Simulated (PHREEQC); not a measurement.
PHREEQC input (ion-association model, phreeqc.dat):

```
SOLUTION 1
  temp 25
  units mmol/kgw
  pH 7 charge
  N(5) 4.9
  K 3.8
  B 4.8
END
```

Output (species under 1e-08 mol/kgw left out):

```
Initial solution 1.

-----------------------------Solution composition------------------------------

	Elements           Molality       Moles

	B                 4.800e-03   4.800e-03
	K                 3.800e-03   3.800e-03
	N(5)              4.900e-03   4.900e-03

----------------------------Description of solution----------------------------

                                       pH  =   2.988      Charge balance
                                       pe  =   4.000
    Specific Conductance (µS/cm,  25°C)  = 963
                        Density (g/cm³)  =   0.99743
                               Volume (L)  =   1.00333
                        Activity of water  =   1.000
                 Ionic strength (mol/kgw)  =   4.900e-03
                       Mass of water (kg)  =   1.000e+00
                 Total alkalinity (eq/kg)  =  -1.100e-03
                       Temperature (°C)  =  25.00
                  Electrical balance (eq)  =   4.980e-16
 Percent error, 100*(Cat-|An|)/(Cat+|An|)  =   0.00
                               Iterations  =   5
                                  Total H  = 1.110279e+02
                                  Total O  = 5.553532e+01

----------------------------Distribution of species----------------------------

                                               Log       Log       Log    mole V
   Species          Molality    Activity  Molality  Activity     Gamma  cm³/mol

   H+              1.100e-03   1.028e-03    -2.959    -2.988    -0.030      0.00
   H2O             5.551e+01   9.998e-01     1.744    -0.000     0.000     18.07
B             4.800e-03
   H3BO3           4.800e-03   4.805e-03    -2.319    -2.318     0.000     39.23
K             3.800e-03
   K+              3.800e-03   3.522e-03    -2.420    -2.453    -0.033      9.04
N(5)          4.900e-03
   NO3-            4.900e-03   4.537e-03    -2.310    -2.343    -0.033     29.53

------------------------------Saturation indices-------------------------------

  Phase               SI** log IAP   log K(298 K,   1 atm)

  H2(g)           -14.03    -17.13   -3.10  H2
  H2O(g)           -1.50     -0.00    1.50  H2O
  O2(g)           -55.24    -58.13   -2.89  O2

**For a gas, SI = log10(fugacity). Fugacity = pressure * phi / 1 atm.
  For ideal gases, phi = 1.
```

No solid was allowed to form. Rows of some solids may be left out of the saturation table. The pe isn't typed and stays at its default of 4, so the indices of metals, sulfur and redox gases mean little.
